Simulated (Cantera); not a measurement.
Predominance diagram of Al at 777 °C against the partial pressures of O2 and N2 (log10, bar). Source: NASA polynomial tables (part measured, part estimated), evaluated in Cantera. Candidates: Al(l), AlN(s), Al2O3(s). Only these pure phases compete in this equilibrium. 

```
log p(N2) \ log p(O2)
        columns: -35, -33.4, -31.8, -30.2, -28.6, -27, -25.5, -23.9, -22.3, -20.7, -19.1, -17.5, -15.9, -14.3, -12.7, -11.1, -9.5, -8, -6.4, -4.8, -3.2, -1.6, 0
      0  A A A B B B B B B B B B B B B B B B B B B B B
   -1.1  A A A B B B B B B B B B B B B B B B B B B B B
   -2.2  A A B B B B B B B B B B B B B B B B B B B B B
   -3.2  A A B B B B B B B B B B B B B B B B B B B B B
   -4.3  A B B B B B B B B B B B B B B B B B B B B B B
   -5.4  A B B B B B B B B B B B B B B B B B B B B B B
   -6.5  B B B B B B B B B B B B B B B B B B B B B B B
   -7.5  B B B B B B B B B B B B B B B B B B B B B B B
   -8.6  B B B B B B B B B B B B B B B B B B B B B B B
   -9.7  B B B B B B B B B B B B B B B B B B B B B B B
  -10.8  B B B B B B B B B B B B B B B B B B B B B B B
  -11.8  B B B B B B B B B B B B B B B B B B B B B B B
  -12.9  B B B B B B B B B B B B B B B B B B B B B B B
    -14  B B B B B B B B B B B B B B B B B B B B B B B
```

A: AlN(s); B: Al2O3(s).
